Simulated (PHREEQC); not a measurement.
Predominance of As at 25 °C: total As 7e-05 mol/kgw, C(4) 0.007, in an inert sodium salt; pH is set by adding NaOH or an inert acid, and the ionic strength runs from 0.031 to 0.18 mol/kgw over the map. No CO2 enters from the air. The second axis is pe, inside the stability field of water, with full redox equilibrium; C(-4) is shut off. Only these solids could form: Arsenolite, As_native.  Each point names the form that holds most of the As.

Model: ion-association model, wateq4f.dat, run in PHREEQC.

Problem. At pe = 3, how does the predominant form change with pH (grid from 1 to 13, step 1)?

Solution. H3AsO3 (aq) at pH 1 to 5; H2AsO4- at pH 6; HAsO4-2 at pH 7 to 11; AsO4-3 at pH 12 to 13.

Problem. At pe = -3, how does the predominant form change with pH (grid from 4 to 13, step 1)?

Solution. As_native (solid) at pH 4 to 5; H3AsO3 (aq) at pH 6 to 8; HAsO4-2 at pH 9 to 11; AsO4-3 at pH 12 to 13.

Phases and species missing from the database can't appear, and slow reactions may keep a real system off this map.
